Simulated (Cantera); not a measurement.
An adiabatic, constant-pressure homogeneous reactor starts with C3H8 : O2 : N2 = 1 : 16.1 : 60.6 (molar parts), equivalence ratio 0.31, at 1700 K and 110000 Pa. Integrator tolerance rtol = 1e-08.

Detailed kinetics in Cantera: GRI-Mech 3.0 (53 species, 325 reactions). GRI-Mech 3.0 was tuned for natural gas; its chemistry of propane as a main component is partial and can be far from experiment.

```json
[
 {"quantity": "time of steepest temperature rise", "before": "17.4 µs", "after": "2.48 µs"},
 {"quantity": "temperature at 2.00 s", "before": "2314 K", "after": "2341 K"},
 {"quantity": "equilibrium temperature", "before": "2314 K", "after": "2341 K"},
 {"quantity": "x(C3H8) at 2.00 s", "before": "<1e-12 (gas-phase equilibrium <1e-12)", "after": "<1e-12 (gas-phase equilibrium <1e-12)"},
 {"quantity": "x(O2) at 2.00 s", "before": "0.133 (gas-phase equilibrium 0.133)", "after": "0.133 (gas-phase equilibrium 0.133)"},
 {"quantity": "x(N2O) at 2.00 s", "before": "7.26e-7 (gas-phase equilibrium 7.26e-7)", "after": "3.66e-6 (gas-phase equilibrium 3.66e-6)"},
 {"quantity": "x(H2O2) at 2.00 s", "before": "8.41e-8 (gas-phase equilibrium 8.41e-8)", "after": "4.43e-7 (gas-phase equilibrium 4.43e-7)"},
 {"quantity": "x(CH2CO) at 2.00 s", "before": "<1e-12 (gas-phase equilibrium <1e-12)", "after": "<1e-12 (gas-phase equilibrium <1e-12)"}
]
```

Q: What was changed between the two runs?
(A) pressure from 110000 Pa to 2500000 Pa
(B) C3H8 1 to 0.72 parts
(C) initial temperature 1700 to 1800 K
(D) initial temperature 1700 to 1350 K

A: A, pressure from 110000 Pa to 2500000 Pa
